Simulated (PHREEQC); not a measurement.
PHREEQC input (ion-association model, phreeqc.dat):

```
SOLUTION 1
  temp 25
  units mmol/kgw
  pH 7 charge
  C(4) 46
  K 98.2
  N(5) 6.2
  S(6) 30
  Na 30
END
```

Output:

```
Initial solution 1.

-----------------------------Solution composition------------------------------

	Elements           Molality       Moles

	C(4)              4.600e-02   4.600e-02
	K                 9.820e-02   9.820e-02
	N(5)              6.200e-03   6.200e-03
	Na                3.000e-02   3.000e-02
	S(6)              3.000e-02   3.000e-02

----------------------------Description of solution----------------------------

                                       pH  =   9.635      Charge balance
                                       pe  =   4.000
    Specific Conductance (µS/cm,  25°C)  = 11979
                        Density (g/cm³)  =   1.00529
                               Volume (L)  =   1.00527
                        Activity of water  =   0.997
                 Ionic strength (mol/kgw)  =   1.576e-01
                       Mass of water (kg)  =   1.000e+00
                 Total alkalinity (eq/kg)  =   6.200e-02
                       Total CO2 (mol/kg)  =   4.600e-02
                       Temperature (°C)  =  25.00
                  Electrical balance (eq)  =   2.290e-16
 Percent error, 100*(Cat-|An|)/(Cat+|An|)  =   0.00
                               Iterations  =   7
                                  Total H  = 1.110425e+02
                                  Total O  = 5.578287e+01

----------------------------Distribution of species----------------------------

                                               Log       Log       Log    mole V
   Species          Molality    Activity  Molality  Activity     Gamma  cm³/mol

   OH-             5.989e-05   4.349e-05    -4.223    -4.362    -0.139     -3.59
   H+              2.875e-10   2.320e-10    -9.541    -9.635    -0.093      0.00
   H2O             5.551e+01   9.966e-01     1.744    -0.001     0.000     18.07
C(4)          4.600e-02
   HCO3-           2.979e-02   2.266e-02    -1.526    -1.645    -0.119     25.39
   CO3-2           1.369e-02   4.581e-03    -1.864    -2.339    -0.475     -3.82
   NaCO3-          2.266e-03   1.716e-03    -2.645    -2.766    -0.121      0.05
   NaHCO3          2.471e-04   2.563e-04    -3.607    -3.591     0.016      1.80
   CO2             1.144e-05   1.186e-05    -4.942    -4.926     0.016     34.43
   (CO2)2          2.489e-12   2.581e-12   -11.604   -11.588     0.016     68.87
H(0)          7.347e-31
   H2              3.673e-31   3.809e-31   -30.435   -30.419     0.016     28.61
K             9.820e-02
   K+              9.336e-02   6.815e-02    -1.030    -1.167    -0.137      9.30
   KSO4-           4.843e-03   3.684e-03    -2.315    -2.434    -0.119     34.45
N(5)          6.200e-03
   NO3-            6.200e-03   4.434e-03    -2.208    -2.353    -0.146     29.85
Na            3.000e-02
   Na+             2.647e-02   2.011e-02    -1.577    -1.697    -0.119     -0.99
   NaCO3-          2.266e-03   1.716e-03    -2.645    -2.766    -0.121      0.05
   NaSO4-          1.019e-03   7.755e-04    -2.992    -3.110    -0.119     17.08
   NaHCO3          2.471e-04   2.563e-04    -3.607    -3.591     0.016      1.80
   NaOH            8.434e-17   8.746e-17   -16.074   -16.058     0.016     (0)
O(0)          5.503e-32
   O2              2.752e-32   2.853e-32   -31.560   -31.545     0.016     30.40
S(6)          3.000e-02
   SO4-2           2.414e-02   7.693e-03    -1.617    -2.114    -0.497     15.89
   KSO4-           4.843e-03   3.684e-03    -2.315    -2.434    -0.119     34.45
   NaSO4-          1.019e-03   7.755e-04    -2.992    -3.110    -0.119     17.08
   HSO4-           2.291e-10   1.735e-10    -9.640    -9.761    -0.121     40.61

------------------------------Saturation indices-------------------------------

  Phase               SI** log IAP   log K(298 K,   1 atm)

  CO2(g)           -3.46     -4.93   -1.47  CO2
  H2(g)           -27.32    -30.42   -3.10  H2
  H2O(g)           -1.50     -0.00    1.50  H2O
  O2(g)           -28.65    -31.54   -2.89  O2

**For a gas, SI = log10(fugacity). Fugacity = pressure * phi / 1 atm.
  For ideal gases, phi = 1.
```

Precipitation was switched off in this run. Rows of some solids may be left out of the saturation table. The pe isn't typed and stays at its default of 4, so the indices of metals, sulfur and redox gases mean little.
